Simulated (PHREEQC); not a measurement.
Dissolve 1.3 mmol/kgw Pb(NO3)2 and 0.32 mmol/kgw NaH2PO4 at 25 °C. Closed to the air; pH follows from the charge balance.

Computed with PHREEQC (ion-association model, wateq4f.dat).

| Property | Result |
|---|---|
| pH | 5.20 |
| ionic strength | 0.00415 mol/kgw |

```
species  molality  activity   log γ
-------  --------  --------  ------
NO3-      0.00256   0.00239  -0.031
Pb+2      0.00126  0.000954  -0.121
Na+      0.000320  0.000299  -0.030
H2PO4-   0.000316  0.000295  -0.029
PbNO3+    3.61e-5   3.37e-5  -0.030
H+        6.77e-6   6.36e-6  -0.028
HPO4-2    3.79e-6   2.88e-6  -0.119
PbOH+     3.14e-6   2.93e-6  -0.030
```

No solid was allowed to form. Examples of supersaturated solids here: Hxypyromorphite. Others may be too. H3PO4, which wateq4f.dat lacks, is added to it with the constant of phreeqc.dat. The database has no phosphate complexes of Pb.
